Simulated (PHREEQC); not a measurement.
PHREEQC input (ion-association model, wateq4f.dat):

```
SOLUTION 1
  temp 5
  units mol/kgw
  pH 7 charge
  Si 0.0025
  Na 0.005
  C(4) 0.15
  Cs 0.3
END
```

Output (species under 1e-12 mol/kgw left out):

```
Initial solution 1.

-----------------------------Solution composition------------------------------

	Elements           Molality       Moles

	C(4)              1.500e-01   1.500e-01
	Cs                3.000e-01   3.000e-01
	Na                5.000e-03   5.000e-03
	Si                2.500e-03   2.500e-03

----------------------------Description of solution----------------------------

                                       pH  =  12.124      Charge balance
                                       pe  =   4.000
                        Activity of water  =   0.992
                 Ionic strength (mol/kgw)  =   4.518e-01
                       Mass of water (kg)  =   1.000e+00
                 Total alkalinity (eq/kg)  =   3.050e-01
                       Total CO2 (mol/kg)  =   1.500e-01
                       Temperature (°C)  =   5.00
                  Electrical balance (eq)  =  -1.194e-10
 Percent error, 100*(Cat-|An|)/(Cat+|An|)  =  -0.00
                               Iterations  =  10
                                  Total H  = 1.110250e+02
                                  Total O  = 5.596999e+01

----------------------------Distribution of species----------------------------

                                               Log       Log       Log    mole V
   Species          Molality    Activity  Molality  Activity     Gamma  cm³/mol

   OH-             3.773e-03   2.446e-03    -2.423    -2.611    -0.188     (0)
   H2O             5.551e+01   9.922e-01     1.744    -0.003     0.000     18.02
C(4)          1.500e-01
   CO3-2           1.477e-01   3.631e-02    -0.831    -1.440    -0.609     (0)
   HCO3-           1.388e-03   9.777e-04    -2.857    -3.010    -0.152     (0)
   NaCO3-          9.482e-04   6.677e-04    -3.023    -3.175    -0.152     (0)
   NaHCO3          1.443e-06   1.601e-06    -5.841    -5.796     0.045     (0)
   CO2             2.191e-09   2.431e-09    -8.659    -8.614     0.045     (0)
Cs            3.000e-01
   Cs+             3.000e-01   2.215e-01    -0.523    -0.655    -0.132     (0)
Na            5.000e-03
   Na+             4.050e-03   2.912e-03    -2.393    -2.536    -0.143     (0)
   NaCO3-          9.482e-04   6.677e-04    -3.023    -3.175    -0.152     (0)
   NaHCO3          1.443e-06   1.601e-06    -5.841    -5.796     0.045     (0)
Si            2.500e-03
   H3SiO4-         2.352e-03   1.564e-03    -2.629    -2.806    -0.177     (0)
   H2SiO4-2        1.326e-04   3.260e-05    -3.878    -4.487    -0.609     (0)
   H4SiO4          1.592e-05   1.767e-05    -4.798    -4.753     0.045     (0)

------------------------------Saturation indices-------------------------------

  Phase               SI** log IAP   log K(278 K,   1 atm)

  Chalcedony       -0.95     -4.75   -3.80  SiO2
  CO2(g)           -7.42     -8.61   -1.19  CO2
  Cristobalite     -0.87     -4.75   -3.88  SiO2
  H2(g)           -32.25    -35.31   -3.06  H2
  H2O(g)           -2.07     -0.00    2.06  H2O
  Nahcolite        -4.80     -5.55   -0.74  NaHCO3
  Natron           -4.40     -6.55   -2.14  Na2CO3:10H2O
  O2(g)           -25.98    -28.69   -2.71  O2
  Quartz           -0.45     -4.75   -4.30  SiO2
  Silicagel        -1.49     -4.75   -3.25  SiO2
  SiO2(a)          -1.86     -4.75   -2.89  SiO2
  Thermonatrite    -6.79     -6.52    0.27  Na2CO3:H2O
  Trona           -12.22    -12.06    0.15  NaHCO3:Na2CO3:2H2O

**For a gas, SI = log10(fugacity). Fugacity = pressure * phi / 1 atm.
  For ideal gases, phi = 1.
```

Precipitation was switched off in this run. Species that the database lacks are ignored. Constants without temperature data keep their 25 °C values here. Rows of some solids may be left out of the saturation table. The pe isn't typed and stays at its default of 4, so the indices of metals, sulfur and redox gases mean little. Solids whose constants lack an enthalpy keep their 25 °C log K in the table.
